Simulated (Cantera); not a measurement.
A perfectly stirred reactor is fed with CH₄ : CO₂ : H₂ = 1 : 2.5 : 0.052 (molar parts), at 16.0 bar; it is held at 1300 K, and followed from long to short residence time.

Model: GRI-Mech 3.0 (53 species, 325 reactions), integrated in Cantera. The pressure lies above the range GRI-Mech 3.0 was tuned for (to about 10 atm).

x: mole fraction; the columns are a selection and need not sum to one.

```json
[
 {"τ (s)": "8.6", "x CH₄": "0.202", "x CO₂": "0.594", "x H₂": "0.0220", "x CH₂CO": "4.00e-6", "x CH₂O": "3.95e-7", "x C₂H₆": "0.000409", "x H₂O₂": "<1e-12"},
 {"τ (s)": "1.3", "x CH₄": "0.266", "x CO₂": "0.686", "x H₂": "0.0193", "x CH₂CO": "1.75e-7", "x CH₂O": "1.24e-7", "x C₂H₆": "0.000281", "x H₂O₂": "<1e-12"},
 {"τ (s)": "0.20", "x CH₄": "0.279", "x CO₂": "0.702", "x H₂": "0.0155", "x CH₂CO": "?", "x CH₂O": "?", "x C₂H₆": "?", "x H₂O₂": "<1e-12"},
 {"τ (s)": "0.030", "x CH₄": "0.281", "x CO₂": "0.704", "x H₂": "0.0147", "x CH₂CO": "5.11e-10", "x CH₂O": "6.13e-8", "x C₂H₆": "0.000108", "x H₂O₂": "<1e-12"},
 {"τ (s)": "0.0045", "x CH₄": "0.281", "x CO₂": "0.704", "x H₂": "0.0146", "x CH₂CO": "1.31e-11", "x CH₂O": "1.75e-8", "x C₂H₆": "2.15e-5", "x H₂O₂": "<1e-12"},
 {"τ (s)": "0.00069", "x CH₄": "0.282", "x CO₂": "0.704", "x H₂": "0.0146", "x CH₂CO": "<1e-12", "x CH₂O": "?", "x C₂H₆": "?", "x H₂O₂": "<1e-12"},
 {"τ (s)": "0.00010", "x CH₄": "0.282", "x CO₂": "0.704", "x H₂": "0.0146", "x CH₂CO": "<1e-12", "x CH₂O": "8.92e-11", "x C₂H₆": "9.60e-8", "x H₂O₂": "<1e-12"}
]
```

### Question
Complete the blanks.

### Answer

- 0.20, x CH₂CO: 1.07e-8
- 0.20, x CH₂O: 9.74e-8
- 0.20, x C₂H₆: 0.000232
- 0.00069, x CH₂O: 2.49e-9
- 0.00069, x C₂H₆: 2.73e-6
